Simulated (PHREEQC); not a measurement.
Predominance of Cd at 25 °C: total Cd 1e-05 mol/kgw, in an inert sodium salt; pH is set by adding NaOH or an inert acid, and the ionic strength runs from 0.010 to 0.41 mol/kgw over the map. No CO2 enters from the air. The second axis is log10 of total C(4) in mol/kgw; Cd is present as Cd, under 0.21 atm of O2. Solids allowed: Cd(OH)2, Otavite. Others were left out.  Each point names the form that holds most of the Cd.

The numbers come from PHREEQC with the ion-association model, wateq4f.dat.

```
log total C(4) | pH from 2 to 12 in steps of 0.62
    -1 | AAAAAAABBBBBBBBBC
  -1.5 | AAAAAAABBBBBBBBBC
    -2 | AAAAAAABBBBBBBBBC
  -2.5 | AAAAAAAABBBBBBBBC
    -3 | AAAAAAAABBBBBBBCC
  -3.5 | AAAAAAAAABBBBBBCC
    -4 | AAAAAAAAAABBBBCCC
  -4.5 | AAAAAAAAAAABBBCCC
    -5 | AAAAAAAAAAAABCCCC
  -5.5 | AAAAAAAAAAAAACCCC
    -6 | AAAAAAAAAAAAACCCC
  -6.5 | AAAAAAAAAAAAACCCC
    -7 | AAAAAAAAAAAAACCCC
```

Key: A = Cd+2, B = Otavite (solid), C = Cd(OH)2 (solid).

Phases and species missing from the database can't appear, and slow reactions may keep a real system off this map.
